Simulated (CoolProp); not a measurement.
A single-stage vapour-compression cycle with the fluid: evaporating at 244.15 K (dew point), condensing at 301.15 K (bubble point), superheat 10 K, subcooling 0 K, compressor efficiency 0.6, no pressure losses. The same conditions are run with several fluids, on thermodynamics alone (safety and materials aside).

Computed with CoolProp (reference Helmholtz-energy equation of state of each fluid (c-C4F8 (RC318): Platzer 1990; isobutane: Bücker 2006; R507A: Lemmon 2003; 1-butene: Lemmon 2005; R407C: Lemmon 2003; R1123: Akasaka 2020)). The equations of Platzer and Polt are older, rougher fits. Blends and air are pseudo-pure fits.

| fluid | cooling COP | pressure ratio | discharge temperature (K) | refrigerating effect (kJ/kg) | volumetric capacity (kJ/m³) |
|---|---|---|---|---|---|
| c-C4F8 (RC318) | 1.76 | 9.81 | 312.5 | 71.6 | 242 |
| isobutane | 2.01 | 7.83 | 338.5 | 264 | ? |
| R507A | ? | ? | 340.9 | 114 | 1270 |
| 1-butene | 2.07 | 8.55 | ? | 301 | 310 |
| R407C | 1.70 | 8.88 | 375.7 | 161 | ? |
| R1123 | ? | 5.48 | ? | 123 | 2170 |

Problem. Fill in the missing entries.

Solution. 
- isobutane, volumetric capacity (kJ/m³): 362
- R507A, cooling COP: 1.79
- R507A, pressure ratio: 6.26
- 1-butene, discharge temperature (K): 352.9
- R407C, volumetric capacity (kJ/m³): 996
- R1123, cooling COP: 1.73
- R1123, discharge temperature (K): 352.7
